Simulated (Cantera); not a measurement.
Source: NASA polynomial tables (part measured, part estimated), evaluated in Cantera. Values are per mole of reaction as written; species without (g) are pure solids or liquids, kept so even where they would boil at 1 bar.

2 SiO(g) → SiO2 + Si

| T (K) | ΔH° (kJ) | ΔS° (J/K) | ΔG° (kJ) | log10 K | condensed phases |
|---|---|---|---|---|---|
| 473 | ? | ? | ? | ? | SiO2(α-quartz), Si(s) |
| 523 | -707.0 | -355.7 | -521.0 | 52.03 | SiO2(α-quartz), Si(s) |
| 573 | -706.0 | -353.9 | -503.2 | 45.87 | SiO2(α-quartz), Si(s) |
| 623 | -704.9 | -352.0 | -485.6 | 40.71 | SiO2(α-quartz), Si(s) |
| 673 | -703.7 | -350.2 | -468.0 | 36.32 | SiO2(α-quartz), Si(s) |
| 723 | -702.4 | -348.4 | -450.5 | 32.55 | SiO2(α-quartz), Si(s) |
| 773 | -701.1 | -346.6 | -433.2 | 29.27 | SiO2(α-quartz), Si(s) |
| 823 | ? | ? | ? | ? | SiO2(α-quartz), Si(s) |
| 873 | ? | ? | ? | ? | SiO2(β-quartz), Si(s) |

Problem. What belongs in the gaps?

Solution. 
- 473, ΔH° (kJ): -707.9
- 473, ΔS° (J/K): -357.6
- 473, ΔG° (kJ): -538.8
- 473, log10 K: 59.50
- 823, ΔH° (kJ): -699.6
- 823, ΔS° (J/K): -344.7
- 823, ΔG° (kJ): -415.9
- 823, log10 K: 26.40
- 873, ΔH° (kJ): -697.5
- 873, ΔS° (J/K): -342.2
- 873, ΔG° (kJ): -398.7
- 873, log10 K: 23.86
